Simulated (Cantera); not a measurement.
Input (Python, Cantera):

```python
import numpy as np
import cantera as ct

gas = ct.Solution("gri30.yaml")


def delay(T, t_max=10):
    gas.TPX = T, 690000, {'CH3OH': 1, 'O2': 2.11, 'N2': 7.94, 'CO2': 0.63}
    reactor = ct.IdealGasReactor(gas, clone=False)
    net = ct.ReactorNet([reactor])
    net.rtol, net.atol = 1e-8, 1e-16
    while net.time < t_max:
        t_old, T_old = net.time, reactor.T
        net.step()
        if reactor.T > T + 400:  # ignition: a rise of 400 K
            return t_old + (T + 400 - T_old) / (reactor.T - T_old) * (net.time - t_old)
    return np.nan


taus = []
for T in [1225, 1300, 1375, 1450, 1525]:
    taus.append(delay(T))
    print(f"T0 = {T:6g} K   tau = {taus[-1]:.4e} s")

# d ln(tau) / d ln(k), from doubling and halving each rate constant
T, sens = 1375, []
for i in range(gas.n_reactions):
    gas.set_multiplier(2.0, i)
    up = delay(T)
    gas.set_multiplier(0.5, i)
    down = delay(T)
    gas.set_multiplier(1.0, i)
    sens.append((np.log(up / down) / np.log(4.0), gas.reaction(i).equation))
sens.sort(key=lambda x: -abs(x[0]))
print(f"sensitivities at {T} K")
for s, eq in sens[:10]:
    print(f"{s:8.3f}  {eq}")
```

Output:

```
T0 =   1225 K   tau = 1.3690e-03 s
T0 =   1300 K   tau = 4.4368e-04 s
T0 =   1375 K   tau = 1.6638e-04 s
T0 =   1450 K   tau = 7.1022e-05 s
T0 =   1525 K   tau = 3.3912e-05 s
sensitivities at 1375 K
  -0.266  2 OH (+M) <=> H2O2 (+M)
  -0.222  CH2O + HO2 <=> H2O2 + HCO
  -0.190  CH3 + OH (+M) <=> CH3OH (+M)
  -0.157  CH2(S) + H2O (+M) <=> CH3OH (+M)
  -0.140  H + O2 <=> O + OH
   0.104  CH3OH + H <=> CH2OH + H2
  -0.099  CH3OH + OH <=> CH3O + H2O
  -0.070  2 HO2 <=> H2O2 + O2
  -0.058  CH2O + H (+M) <=> CH3O (+M)
   0.056  CH3O + O2 <=> CH2O + HO2
```

Cantera simulation using GRI-Mech 3.0 (53 species, 325 reactions); the numbers are that mechanism's predictions, not measurements. GRI-Mech 3.0 was tuned for natural gas; its chemistry of methanol as a main component is partial and can be far from experiment.
